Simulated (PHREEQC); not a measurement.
**Silver or lead bath (model solution)**

Consider water at 25 °C with 0.019 mol/kgw PbCl2 and 0.00058 mol/kgw HNO3. It is in equilibrium with CO2 at log p = 0 (atm). Otherwise closed; pH follows from the charge balance.

Computed with PHREEQC (ion-association model, wateq4f.dat).

Q: Give the saturation index SI = log(IAP/K) of Pb(OH)2 (Pb(OH)2), Cerrusite (PbCO3), Cotunnite (PbCl2), before anything precipitates. Which could form?

A: Pb(OH)2 -4.01; Cerrusite -0.88; Cotunnite -0.68. All of them are undersaturated. (pH 3.20.)

A positive SI says that a solid can form, not how fast.
